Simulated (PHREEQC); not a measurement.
PHREEQC input (ion-association model, wateq4f.dat):

```
SOLUTION 1
  temp 25
  units mol/kgw
  pH 7 charge
  Cl 0.00166
  Pb 0.00083
  Br 0.11
  K 0.11
END
```

Output (species under 1e-08 mol/kgw left out):

```
Initial solution 1.

-----------------------------Solution composition------------------------------

	Elements           Molality       Moles

	Br                1.100e-01   1.100e-01
	Cl                1.660e-03   1.660e-03
	K                 1.100e-01   1.100e-01
	Pb                8.300e-04   8.300e-04

----------------------------Description of solution----------------------------

                                       pH  =   5.868      Charge balance
                                       pe  =   4.000
                        Activity of water  =   0.996
                 Ionic strength (mol/kgw)  =   1.113e-01
                       Mass of water (kg)  =   1.000e+00
                 Total alkalinity (eq/kg)  =  -5.369e-18
                       Temperature (°C)  =  25.00
                  Electrical balance (eq)  =   4.214e-15
 Percent error, 100*(Cat-|An|)/(Cat+|An|)  =   0.00
                               Iterations  =   5
                                  Total H  = 1.110124e+02
                                  Total O  = 5.550622e+01

----------------------------Distribution of species----------------------------

                                               Log       Log       Log    mole V
   Species          Molality    Activity  Molality  Activity     Gamma  cm³/mol

   H+              1.652e-06   1.356e-06    -5.782    -5.868    -0.086      0.00
   H2O             5.551e+01   9.962e-01     1.744    -0.002     0.000     18.07
Br            1.100e-01
   Br-             1.094e-01   8.481e-02    -0.961    -1.072    -0.111     (0)
   PbBr+           5.636e-04   4.369e-04    -3.249    -3.360    -0.111     (0)
   PbBr2           1.690e-05   1.733e-05    -4.772    -4.761     0.011     (0)
Cl            1.660e-03
   Cl-             1.654e-03   1.251e-03    -2.781    -2.903    -0.121     (0)
   PbCl+           5.621e-06   4.358e-06    -5.250    -5.361    -0.111     (0)
K             1.100e-01
   K+              1.100e-01   8.319e-02    -0.959    -1.080    -0.121     (0)
Pb            8.300e-04
   PbBr+           5.636e-04   4.369e-04    -3.249    -3.360    -0.111     (0)
   Pb+2            2.422e-04   8.749e-05    -3.616    -4.058    -0.442     (0)
   PbBr2           1.690e-05   1.733e-05    -4.772    -4.761     0.011     (0)
   PbCl+           5.621e-06   4.358e-06    -5.250    -5.361    -0.111     (0)
   PbOH+           1.617e-06   1.253e-06    -5.791    -5.902    -0.111     (0)
   Pb2OH+3         2.427e-08   2.455e-09    -7.615    -8.610    -0.995     (0)

------------------------------Saturation indices-------------------------------

  Phase               SI** log IAP   log K(298 K,   1 atm)

  Cotunnite        -5.09     -9.86   -4.77  PbCl2
  H2(g)           -19.74    -22.89   -3.15  H2
  H2O(g)           -1.51     -0.00    1.51  H2O
  Litharge         -5.04      7.68   12.72  PbO
  Massicot         -5.23      7.68   12.91  PbO
  Minium          -30.93     42.76   73.69  Pb3O4
  O2(g)           -43.72    -46.61   -2.89  O2
  Pb(OH)2          -0.48      7.67    8.15  Pb(OH)2
  Pb2O(OH)2       -10.85     15.35   26.20  PbO:Pb(OH)2
  Pb2O3           -25.95     35.09   61.04  Pb2O3
  PbMetal         -16.33    -12.06    4.27  Pb
  PbO:0.3H2O       -5.30      7.68   12.98  PbO:0.33H2O
  Plattnerite     -21.89     27.41   49.30  PbO2

**For a gas, SI = log10(fugacity). Fugacity = pressure * phi / 1 atm.
  For ideal gases, phi = 1.
```

No solid was allowed to form. Rows of some solids may be left out of the saturation table. The pe isn't typed and stays at its default of 4, so the indices of metals, sulfur and redox gases mean little.
